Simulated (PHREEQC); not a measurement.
PHREEQC input (ion-association model, wateq4f.dat):

```
SOLUTION_SPECIES
  PO4-3 + 3H+ = H3PO4  # constants of phreeqc.dat
    -log_k 21.721
    -delta_h -10.1 kJ
SOLUTION 1
  temp 25
  units mmol/kgw
  pH 7 charge
  As(5) 49
  Na 98
  P 5.4
  S(6) 2.6
  Cu(2) 2.6
END
```

Output:

```
Initial solution 1.

-----------------------------Solution composition------------------------------

	Elements           Molality       Moles

	As(5)             4.900e-02   4.900e-02
	Cu(2)             2.600e-03   2.600e-03
	Na                9.800e-02   9.800e-02
	P                 5.400e-03   5.400e-03
	S(6)              2.600e-03   2.600e-03

----------------------------Description of solution----------------------------

                                       pH  =   7.271      Charge balance
                                       pe  =   4.000
                        Activity of water  =   0.997
                 Ionic strength (mol/kgw)  =   1.430e-01
                       Mass of water (kg)  =   1.000e+00
                 Total alkalinity (eq/kg)  =   4.360e-02
                       Temperature (°C)  =  25.00
                  Electrical balance (eq)  =  -2.385e-16
 Percent error, 100*(Cat-|An|)/(Cat+|An|)  =  -0.00
                               Iterations  =   8
                                  Total H  = 1.110838e+02
                                  Total O  = 5.573732e+01

----------------------------Distribution of species----------------------------

                                               Log       Log       Log    mole V
   Species          Molality    Activity  Molality  Activity     Gamma  cm³/mol

   OH-             2.541e-07   1.864e-07    -6.595    -6.729    -0.134     (0)
   H+              6.604e-08   5.355e-08    -7.180    -7.271    -0.091      0.00
   H2O             5.551e+01   9.973e-01     1.744    -0.001     0.000     18.07
As(5)         4.900e-02
   HAsO4-2         3.650e-02   1.230e-02    -1.438    -1.910    -0.472     (0)
   H2AsO4-         1.250e-02   9.523e-03    -1.903    -2.021    -0.118     (0)
   AsO4-3          5.940e-06   5.143e-07    -5.226    -6.289    -1.063     (0)
   H3AsO4          9.845e-08   1.017e-07    -7.007    -6.992     0.014     (0)
Cu(2)         2.600e-03
   Cu(OH)2         8.595e-04   8.883e-04    -3.066    -3.051     0.014     (0)
   Cu2(OH)2+2      6.764e-04   2.280e-04    -3.170    -3.642    -0.472     (0)
   Cu+2            3.391e-04   1.226e-04    -3.470    -3.912    -0.442     (0)
   CuOH+           3.071e-05   2.283e-05    -4.513    -4.642    -0.129     (0)
   CuSO4           1.778e-05   1.838e-05    -4.750    -4.736     0.014     (0)
   Cu(OH)3-        1.308e-09   9.969e-10    -8.883    -9.001    -0.118     (0)
   Cu(OH)4-2       1.099e-14   3.704e-15   -13.959   -14.431    -0.472     (0)
H(0)          3.929e-26
   H2              1.964e-26   2.030e-26   -25.707   -25.692     0.014     (0)
Na            9.800e-02
   Na+             9.741e-02   7.421e-02    -1.011    -1.130    -0.118     (0)
   NaSO4-          3.563e-04   2.731e-04    -3.448    -3.564    -0.115     (0)
   NaHPO4-         2.368e-04   1.815e-04    -3.626    -3.741    -0.115     (0)
O(0)          0.000e+00
   O2              0.000e+00   0.000e+00   -41.012   -40.997     0.014     (0)
P             5.400e-03
   HPO4-2          3.752e-03   1.254e-03    -2.426    -2.902    -0.476     (0)
   H2PO4-          1.411e-03   1.082e-03    -2.850    -2.966    -0.115     (0)
   NaHPO4-         2.368e-04   1.815e-04    -3.626    -3.741    -0.115     (0)
   PO4-3           1.243e-07   1.056e-08    -6.906    -7.976    -1.071     (0)
   H3PO4           8.253e-09   8.529e-09    -8.083    -8.069     0.014     (0)
S(6)          2.600e-03
   SO4-2           2.226e-03   7.344e-04    -2.652    -3.134    -0.482     (0)
   NaSO4-          3.563e-04   2.731e-04    -3.448    -3.564    -0.115     (0)
   CuSO4           1.778e-05   1.838e-05    -4.750    -4.736     0.014     (0)
   HSO4-           5.083e-09   3.823e-09    -8.294    -8.418    -0.124     (0)

------------------------------Saturation indices-------------------------------

  Phase               SI** log IAP   log K(298 K,   1 atm)

  Antlerite         5.92     14.21    8.29  Cu3(OH)4SO4
  As2O5(cr)       -22.21    -13.98    8.23  As2O5
  Brochantite       9.50     24.84   15.34  Cu4(OH)6SO4
  Chalcanthite     -4.41     -7.05   -2.64  CuSO4:5H2O
  Cu(OH)2           1.99     10.63    8.64  Cu(OH)2
  Cu3(AsO4)2:6w    10.80    -24.32  -35.12  Cu3(AsO4)2:6H2O
  Cu3(PO4)2         9.16    -27.69  -36.85  Cu3(PO4)2
  Cu3(PO4)2:3H2O    7.43    -27.69  -35.12  Cu3(PO4)2:3H2O
  CuOCuSO4         -7.95      3.58   11.53  CuO:CuSO4
  CuSO4           -10.06     -7.05    3.01  CuSO4
  H2(g)           -22.54    -25.69   -3.15  H2
  H2O(g)           -1.51     -0.00    1.51  H2O
  Langite           8.05     24.84   16.79  Cu4(OH)6SO4:H2O
  Mirabilite       -4.29     -5.40   -1.11  Na2SO4:10H2O
  O2(g)           -38.10    -41.00   -2.89  O2
  Tenorite          3.01     10.63    7.62  CuO
  Thenardite       -5.21     -5.39   -0.18  Na2SO4

**For a gas, SI = log10(fugacity). Fugacity = pressure * phi / 1 atm.
  For ideal gases, phi = 1.
```

No solid was allowed to form. Examples of supersaturated solids here: Brochantite, Cu(OH)2. Others may be too. H3PO4, which wateq4f.dat lacks, is added to it with the constant of phreeqc.dat. The database has no phosphate complexes of Cu. The database has no arsenate complexes of Cu. The database's constant for dissolved Cu(OH)2 is higher than later reviews accept. Rows of some solids may be left out of the saturation table. The pe isn't typed and stays at its default of 4, so the indices of metals, sulfur and redox gases mean little.
